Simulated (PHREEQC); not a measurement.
PHREEQC input (ion-association model, wateq4f.dat):

```
SOLUTION 1
  temp 45
  units mol/kgw
  pH 7 charge
  S(6) 0.14
  Mn(2) 0.14
  Cl 0.0358
  Cu(2) 0.0094
  Na 0.017
END
```

Output (species under 1e-08 mol/kgw left out):

```
Initial solution 1.

-----------------------------Solution composition------------------------------

	Elements           Molality       Moles

	Cl                3.580e-02   3.580e-02
	Cu(2)             9.400e-03   9.400e-03
	Mn(2)             1.400e-01   1.400e-01
	Na                1.700e-02   1.700e-02
	S(6)              1.400e-01   1.400e-01

----------------------------Description of solution----------------------------

                                       pH  =   5.037      Charge balance
                                       pe  =   4.000
                        Activity of water  =   0.996
                 Ionic strength (mol/kgw)  =   3.010e-01
                       Mass of water (kg)  =   1.000e+00
                 Total alkalinity (eq/kg)  =   3.163e-14
                       Temperature (°C)  =  45.00
                  Electrical balance (eq)  =  -2.515e-12
 Percent error, 100*(Cat-|An|)/(Cat+|An|)  =  -0.00
                               Iterations  =  14
                                  Total H  = 1.110125e+02
                                  Total O  = 5.606626e+01

----------------------------Distribution of species----------------------------

                                               Log       Log       Log    mole V
   Species          Molality    Activity  Molality  Activity     Gamma  cm³/mol

   H+              1.183e-05   9.184e-06    -4.927    -5.037    -0.110      0.00
   H2O             5.551e+01   9.955e-01     1.744    -0.002     0.000     18.19
Cl            3.580e-02
   Cl-             3.305e-02   2.220e-02    -1.481    -1.654    -0.173     (0)
   MnCl+           2.429e-03   1.712e-03    -2.615    -2.767    -0.152     (0)
   CuCl+           2.873e-04   1.951e-04    -3.542    -3.710    -0.168     (0)
   MnCl2           1.547e-05   1.659e-05    -4.810    -4.780     0.030     (0)
   CuCl2           2.658e-06   2.848e-06    -5.575    -5.545     0.030     (0)
   MnCl3-          1.439e-07   1.014e-07    -6.842    -6.994    -0.152     (0)
Cu(2)         9.400e-03
   Cu+2            4.683e-03   1.304e-03    -2.329    -2.885    -0.555     (0)
   CuSO4           4.384e-03   4.698e-03    -2.358    -2.328     0.030     (0)
   CuCl+           2.873e-04   1.951e-04    -3.542    -3.710    -0.168     (0)
   Cu2(OH)2+2      2.037e-05   5.625e-06    -4.691    -5.250    -0.559     (0)
   CuCl2           2.658e-06   2.848e-06    -5.575    -5.545     0.030     (0)
   CuOH+           2.082e-06   1.414e-06    -5.682    -5.850    -0.168     (0)
   Cu(OH)2         2.988e-07   3.202e-07    -6.525    -6.495     0.030     (0)
Mn(2)         1.400e-01
   MnSO4           6.960e-02   7.459e-02    -1.157    -1.127     0.030     (0)
   Mn+2            6.796e-02   1.893e-02    -1.168    -1.723    -0.555     (0)
   MnCl+           2.429e-03   1.712e-03    -2.615    -2.767    -0.152     (0)
   MnCl2           1.547e-05   1.659e-05    -4.810    -4.780     0.030     (0)
   MnOH+           3.449e-07   2.430e-07    -6.462    -6.614    -0.152     (0)
   MnCl3-          1.439e-07   1.014e-07    -6.842    -6.994    -0.152     (0)
Na            1.700e-02
   Na+             1.563e-02   1.118e-02    -1.806    -1.951    -0.145     (0)
   NaSO4-          1.370e-03   9.782e-04    -2.863    -3.010    -0.146     (0)
S(6)          1.400e-01
   MnSO4           6.960e-02   7.459e-02    -1.157    -1.127     0.030     (0)
   SO4-2           6.461e-02   1.550e-02    -1.190    -1.810    -0.620     (0)
   CuSO4           4.384e-03   4.698e-03    -2.358    -2.328     0.030     (0)
   NaSO4-          1.370e-03   9.782e-04    -2.863    -3.010    -0.146     (0)
   HSO4-           3.194e-05   2.211e-05    -4.496    -4.655    -0.160     (0)

------------------------------Saturation indices-------------------------------

  Phase               SI** log IAP   log K(318 K,   1 atm)

  Antlerite         1.39      9.68    8.29  Cu3(OH)4SO4
  Atacamite         1.20      7.68    6.48  Cu2(OH)3Cl
  Birnessite      -17.18     26.42   43.60  MnO2
  Brochantite       1.52     16.86   15.34  Cu4(OH)6SO4
  Chalcanthite     -2.13     -4.70   -2.57  CuSO4:5H2O
  Cu(OH)2          -0.75      7.19    7.94  Cu(OH)2
  CuOCuSO4         -7.40      2.49    9.89  CuO:CuSO4
  CuSO4            -6.87     -4.69    2.17  CuSO4
  H2(g)           -18.07    -21.31   -3.23  H2
  H2O(g)           -1.03     -0.00    1.03  H2O
  Halite           -5.23     -3.61    1.62  NaCl
  Hausmannite     -13.27     43.12   56.39  Mn3O4
  Langite           1.90     16.86   14.96  Cu4(OH)6SO4:H2O
  Manganite        -7.96     17.38   25.34  MnOOH
  Melanothallite   -9.35     -6.19    3.16  CuCl2
  Mirabilite       -5.49     -5.73   -0.24  Na2SO4:10H2O
  MnCl2:4H2O       -8.55     -5.04    3.51  MnCl2:4H2O
  MnSO4            -5.49     -3.53    1.96  MnSO4
  Nsutite         -16.14     26.42   42.56  MnO2
  O2(g)           -40.72    -43.73   -3.01  O2
  Pyrochroite      -6.85      8.35   15.20  Mn(OH)2
  Pyrolusite      -11.96     26.42   38.38  MnO2
  Tenorite          0.27      7.19    6.92  CuO
  Thenardite       -5.51     -5.71   -0.21  Na2SO4

**For a gas, SI = log10(fugacity). Fugacity = pressure * phi / 1 atm.
  For ideal gases, phi = 1.
```

This is a speciation only: nothing precipitates in the calculation. The solution is supersaturated, for example in Atacamite, Tenorite (slow to form), so a real one may precipitate; this is no full list. Away from 25 °C the constants follow the database's enthalpies or fits; those with neither stay at their 25 °C values. Rows of some solids may be left out of the saturation table. The pe isn't typed and stays at its default of 4, so the indices of metals, sulfur and redox gases mean little. Solids whose constants lack an enthalpy keep their 25 °C log K in the table.
